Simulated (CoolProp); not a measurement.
Vapour-liquid equilibrium of R134a (1) + CF3OCH3 (HFE-143m) (2) at 298.5 K; x and y are mole fractions of (1).

The numbers come from the multi-fluid Helmholtz-energy mixture model, Tillner-Roth 1994 and Akasaka 2012; pair parameters Bell 2016 in CoolProp.

Q: Give the bubble pressure and the first vapour's composition at x = 0.425, 0.8, 0.875. Is there an azeotrope?

A: x = 0.425: 6.286 bar, y = 0.456; x = 0.8: 6.594 bar, y = 0.814; x = 0.875: 6.645 bar, y = 0.884. No azeotrope shows between x = 0.05 and 0.95.

The pair parameters rest on a limited set of measurements; away from them the model extrapolates.
